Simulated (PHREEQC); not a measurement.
Part of a PHREEQC output (ion-association model, phreeqc.dat) (species under 1e-09 mol/kgw left out):

```
Initial solution 1.

-----------------------------Solution composition------------------------------

	Elements           Molality       Moles

	Cl                1.300e+00   1.300e+00
	N(-3)             1.300e+00   1.300e+00
	Na                3.800e-03   3.800e-03
	P                 1.900e-03   1.900e-03
	Tma               1.700e-02   1.700e-02

----------------------------Description of solution----------------------------

                                       pH  =   7.954      Charge balance
                                       pe  =   4.000
    Specific Conductance (µS/cm,  20°C)  = 103500
                        Density (g/cm³)  =   1.01960
                               Volume (L)  =   1.05046
                        Activity of water  =   0.955
                 Ionic strength (mol/kgw)  =   1.306e+00
                       Mass of water (kg)  =   1.000e+00
                 Total alkalinity (eq/kg)  =   1.890e-02
                       Temperature (°C)  =  20.00
                  Electrical balance (eq)  =   6.442e-12
 Percent error, 100*(Cat-|An|)/(Cat+|An|)  =   0.00
                               Iterations  =   8
                                  Total H  = 1.161973e+02
                                  Total O  = 5.551382e+01

----------------------------Distribution of species----------------------------

                                               Log       Log       Log    mole V
   Species          Molality    Activity  Molality  Activity     Gamma  cm³/mol

   OH-             1.046e-06   5.878e-07    -5.981    -6.231    -0.250     -1.91
   H+              1.509e-08   1.113e-08    -7.821    -7.954    -0.132      0.00
   H2O             5.551e+01   9.554e-01     1.744    -0.020     0.000     18.05
Cl            1.300e+00
   Cl-             1.300e+00   7.784e-01     0.114    -0.109    -0.223     18.88
N(-3)         1.300e+00
   NH4+            1.283e+00   6.452e-01     0.108    -0.190    -0.298     18.46
   NH3             1.708e-02   2.307e-02    -1.768    -1.637     0.131     24.19
Na            3.800e-03
   Na+             3.798e-03   2.870e-03    -2.420    -2.542    -0.122     -0.37
   NaHPO4-         2.473e-06   1.592e-06    -5.607    -5.798    -0.191    119.62
P             1.900e-03
   HPO4-2          1.815e-03   2.845e-04    -2.741    -3.546    -0.805     10.86
   H2PO4-          8.147e-05   5.245e-05    -4.089    -4.280    -0.191     35.70
   NaHPO4-         2.473e-06   1.592e-06    -5.607    -5.798    -0.191    119.62
   PO4-3           1.258e-06   1.041e-08    -5.900    -7.982    -2.082    -15.00
Tma           1.700e-02
   Tma+            1.700e-02   9.979e-03    -1.770    -2.001    -0.231     (0)

------------------------------Saturation indices-------------------------------

  Phase               SI** log IAP   log K(293 K,   1 atm)

  H2(g)           -23.95    -27.04   -3.09  H2
  H2O(g)           -1.65     -0.02    1.63  H2O
  Halite           -4.22     -2.65    1.57  NaCl
  NH3(g)           -3.54     -1.64    1.90  NH3
  O2(g)           -37.14    -39.99   -2.85  O2

**For a gas, SI = log10(fugacity). Fugacity = pressure * phi / 1 atm.
  For ideal gases, phi = 1.
```

### Question
What share of the P does its main species hold, and what mean charge does dissolved P carry?

### Answer
HPO4-2 holds 96 % of the P; over all its species the charge per P is -1.96.

Precipitation was switched off in this run. The ionic strength is past about 0.7 mol/kgw, beyond the range of this activity model, so the values are rough. (CH3)4N+ isn't in the database: it is added as a free cation with an ion size of 4 Å. Rows of some solids may be left out of the saturation table. The pe isn't typed and stays at its default of 4, so the indices of metals, sulfur and redox gases mean little.
